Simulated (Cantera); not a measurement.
Standard-state values (1 bar) from the NASA 1993 polynomials, evaluated with Cantera. Values are per mole of reaction as written; species without (g) are pure solids or liquids, kept so even where they would boil at 1 bar.

Question: Between 300 and 2323 K, where is each reaction favourable under standard conditions?
- TiO2 ⇌ 2 O(g) + Ti
- Ti + NO2(g) ⇌ TiO(g) + NO(g)

Answer: 
- TiO2 ⇌ 2 O(g) + Ti: ΔG° is 1352 kJ at 300 K and 732 kJ at 2323 K; it stays positive (K < 1). ΔH° is 1395 kJ and ΔS° 285 J/K at 2323 K.
- Ti + NO2(g) ⇌ TiO(g) + NO(g): ΔG° is 59 kJ at 300 K and -261 kJ at 2323 K; it changes sign between 300 and 1873 K. ΔH° is 61 kJ and ΔS° 139 J/K at 2323 K.
